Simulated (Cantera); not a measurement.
Charge: 1 mol C2H2, 0.083 mol O2, 27 mol N2, equilibrated at 1.10 mbar.

These are equilibrium values from Cantera (NASA tables, ideal gas, pure condensed phases), not measurements of a reactor. Candidate condensed phases: C, C6H6, C7H8, C8H18, H2O; 136 gas species. The numbers say what is thermodynamically allowed, not how fast it happens. All values below are at 2448 K.

Base state: N2 0.930, H 0.0498, H2 0.00687, CO 0.00574, HCN 0.00496, CN 0.00193, HNC 0.000546, C3 0.000198 (mole fractions); condensed: C(graphite).

**Question.** What changes in the equilibrium state with this change: C2H2 replaced by toluene?

**Answer.** 
```csv
species,before,after
N2,0.930,0.801
H,0.0498,0.131
H2,0.00687,0.0474
HCN,0.00496,0.0121
C2H2 (acetylene),5.94e-5,0.000409
C2H,2.76e-5,7.25e-5
"C(graphite), mol",1.59,6.27
```
